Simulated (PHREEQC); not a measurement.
PHREEQC input (Pitzer model, pitzer.dat):

```
SOLUTION 1
  temp 28
  units mol/kgw
  pH 7 charge
  Cl 3.978
  K 3.8
  Mg 0.089
END
```

Output (species under 1e-08 mol/kgw left out):

```
Initial solution 1.

-----------------------------Solution composition------------------------------

	Elements           Molality       Moles

	Cl                3.978e+00   3.978e+00
	K                 3.800e+00   3.800e+00
	Mg                8.900e-02   8.900e-02

----------------------------Description of solution----------------------------

                                       pH  =   6.388      Charge balance
                                       pe  =   4.000
    Specific Conductance (µS/cm,  28°C)  = 251841
                        Density (g/cm³)  =   1.14920
                               Volume (L)  =   1.12406
                        Activity of water  =   0.871
                 Ionic strength (mol/kgw)  =   4.067e+00
                       Mass of water (kg)  =   1.000e+00
                 Total alkalinity (eq/kg)  =   8.054e-16
                       Temperature (°C)  =  28.00
                  Electrical balance (eq)  =   3.505e-13
 Percent error, 100*(Cat-|An|)/(Cat+|An|)  =   0.00
                               Iterations  =   8
                         Gamma iterations  =   4
                      Osmotic coefficient  =   0.97668
                         Density of water  =   0.99623
                                  Total H  = 1.110124e+02
                                  Total O  = 5.550622e+01

----------------------------Distribution of species----------------------------

                                                    MacInnes  MacInnes
                                MacInnes       Log       Log       Log    mole V
   Species          Molality    Activity  Molality  Activity     Gamma  cm³/mol

   H+              2.550e-07   4.088e-07    -6.593    -6.388     0.205      0.00
   OH-             3.833e-08   2.701e-08    -7.416    -7.569    -0.152      2.35
   H2O             5.551e+01   8.707e-01     1.744    -0.060     0.000     18.08
Cl            3.978e+00
   Cl-             3.978e+00   2.316e+00     0.600     0.365    -0.235     19.85
K             3.800e+00
   K+              3.800e+00   2.244e+00     0.580     0.351    -0.229     11.31
Mg            8.900e-02
   Mg+2            8.900e-02   3.371e-02    -1.051    -1.472    -0.422    -18.69
   MgOH+           2.167e-07   1.444e-07    -6.664    -6.840    -0.176     (0)

------------------------------Saturation indices-------------------------------

  Phase               SI** log IAP   log K(301 K,   1 atm)

  Bischofite       -5.66     -1.10    4.56  MgCl2:6H2O
  Brucite          -5.76    -16.61  -10.84  Mg(OH)2
  Carnallite       -4.82     -0.39    4.43  KMgCl3:6H2O
  H2O(g)           -1.49     -0.06    1.43  H2O
  MgCl2_2H2O      -15.17     -0.86   14.31  MgCl2:2H2O
  MgCl2_4H2O       -7.90     -0.98    6.92  MgCl2:4H2O
  Sylvite          -0.22      0.72    0.93  KCl

**For a gas, SI = log10(fugacity). Fugacity = pressure * phi / 1 atm.
  For ideal gases, phi = 1.
```

This is a speciation only: nothing precipitates in the calculation. Complexes and solids missing from the database can't appear. Rows of some solids may be left out of the saturation table. The pe isn't typed and stays at its default of 4, so the indices of metals, sulfur and redox gases mean little.
